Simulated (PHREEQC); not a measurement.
PHREEQC input (ion-association model, phreeqc.dat):

```
SOLUTION 1
  temp 25
  units mol/kgw
  pH 7 charge
  Cl 0.38
  S(6) 0.0021
  Cu(2) 0.0021
END
```

Output (species under 1e-12 mol/kgw left out):

```
Initial solution 1.

-----------------------------Solution composition------------------------------

	Elements           Molality       Moles

	Cl                3.800e-01   3.800e-01
	Cu(2)             2.100e-03   2.100e-03
	S(6)              2.100e-03   2.100e-03

----------------------------Description of solution----------------------------

                                       pH  =   0.534      Charge balance
                                       pe  =   4.000
    Specific Conductance (µS/cm,  25°C)  = 118748
                        Density (g/cm³)  =   1.00408
                               Volume (L)  =   1.01007
                        Activity of water  =   0.987
                 Ionic strength (mol/kgw)  =   3.836e-01
                       Mass of water (kg)  =   1.000e+00
                 Total alkalinity (eq/kg)  =  -3.800e-01
                       Temperature (°C)  =  25.00
                  Electrical balance (eq)  =   1.650e-14
 Percent error, 100*(Cat-|An|)/(Cat+|An|)  =   0.00
                               Iterations  =   9
                                  Total H  = 1.113924e+02
                                  Total O  = 5.551462e+01

----------------------------Distribution of species----------------------------

                                               Log       Log       Log    mole V
   Species          Molality    Activity  Molality  Activity     Gamma  cm³/mol

   H+              3.781e-01   2.924e-01    -0.422    -0.534    -0.112      0.00
   H2O             5.551e+01   9.870e-01     1.744    -0.006     0.000     18.07
Cl            3.800e-01
   Cl-             3.795e-01   2.535e-01    -0.421    -0.596    -0.175     18.61
   CuCl+           4.440e-04   2.973e-04    -3.353    -3.527    -0.174      1.45
   CuCl2           3.705e-05   4.048e-05    -4.431    -4.393     0.038     31.02
   CuCl3-          5.437e-08   3.641e-08    -7.265    -7.439    -0.174     (0)
   CuCl4-2         1.957e-10   4.626e-11    -9.708   -10.335    -0.626     (0)
Cu(2)         2.100e-03
   Cu+2            1.615e-03   4.357e-04    -2.792    -3.361    -0.569    -25.54
   CuCl+           4.440e-04   2.973e-04    -3.353    -3.527    -0.174      1.45
   CuCl2           3.705e-05   4.048e-05    -4.431    -4.393     0.038     31.02
   CuSO4           3.942e-06   4.306e-06    -5.404    -5.366     0.038     13.09
   CuCl3-          5.437e-08   3.641e-08    -7.265    -7.439    -0.174     (0)
   CuCl4-2         1.957e-10   4.626e-11    -9.708   -10.335    -0.626     (0)
   CuOH+           2.196e-11   1.471e-11   -10.658   -10.833    -0.174     (0)
H(0)          1.109e-12
S(6)          2.100e-03
   HSO4-           1.884e-03   1.376e-03    -2.725    -2.861    -0.136     40.80
   SO4-2           2.121e-04   4.840e-05    -3.673    -4.315    -0.642     16.73
   CuSO4           3.942e-06   4.306e-06    -5.404    -5.366     0.038     13.09

------------------------------Saturation indices-------------------------------

  Phase               SI** log IAP   log K(298 K,   1 atm)

  H2(g)            -9.12    -12.22   -3.10  H2
  H2O(g)           -1.51     -0.01    1.50  H2O
  O2(g)           -65.06    -67.96   -2.89  O2

**For a gas, SI = log10(fugacity). Fugacity = pressure * phi / 1 atm.
  For ideal gases, phi = 1.
```

Precipitation was switched off in this run. Rows of some solids may be left out of the saturation table. The pe isn't typed and stays at its default of 4, so the indices of metals, sulfur and redox gases mean little.
